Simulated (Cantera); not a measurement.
Standard-state values (1 bar) from the NASA 1993 polynomials, evaluated with Cantera. Values are per mole of reaction as written; species without (g) are pure solids or liquids, kept so even where they would boil at 1 bar.

**Question.** Between 300 and 575 K, where is each reaction favourable under standard conditions?
- 2 HgO + 2 H(g) → H2O2(g) + 2 Hg

**Answer.** 
- 2 HgO + 2 H(g) → H2O2(g) + 2 Hg: ΔG° is -396 kJ at 300 K and -397 kJ at 575 K; it stays negative (K > 1). ΔH° is -401 kJ and ΔS° -8 J/K at 575 K.
